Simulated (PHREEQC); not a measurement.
3.8 g of hydrous ferric oxide (600 m²/g; 0.2 weak and 0.005 strong sites per Fe, Dzombak-Morel constants, diffuse double layer) in 1 kg of water with 0.1 mol/kgw of an inert sodium salt and 3.7e-05 mol/kgw NaAsO2 and 0.00042 mol/kgw MnCl2, at 25 °C; the pH is set by adding NaOH or the inert anion's acid. No oxygen is let in. The system is closed to CO2. Precipitation was switched off in this run.

The series has 17 steps of pH, from 4 to 12.

The numbers come from PHREEQC with the ion-association model, wateq4f.dat.

Q: Near which pH is half of the As sorbed, and on which side is more sorbed?

A: Near pH 11.7, with more sorbed at lower pH.

Q: Near which pH is half of the Mn sorbed, and on which side is more sorbed?

A: Near pH 6.5, with more sorbed at higher pH.

Species that the database lacks are ignored.
